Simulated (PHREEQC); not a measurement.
City or well water

Synthetic water in mmol/kgw, 20 °C, pH 7.86, pe 1.3: Na 0.00915; K 0.00812; Ca 0.0417; Mg 0.816; Cl 0.267; S(6) 0.235; Alkalinity (meq/kgw) 1.04; Fe(2) 0.0191; Mn(2) 0.000489; Ba 0.00449.

Valence states are taken as typed.

Model: ion-association model, wateq4f.dat, run in PHREEQC.

No solid was allowed to form.

**Question.** Predict the charge-balance error.

**Answer.** charge-balance error 0.1 %.

**Question.** In which forms is Mn present?

**Answer.** Mn+2 78 %, MnCO3 15 %, MnHCO3+ 5.7 %, MnSO4 1.7 % of the Mn.

Examples of supersaturated solids here: Barite, Siderite. Others may be too.
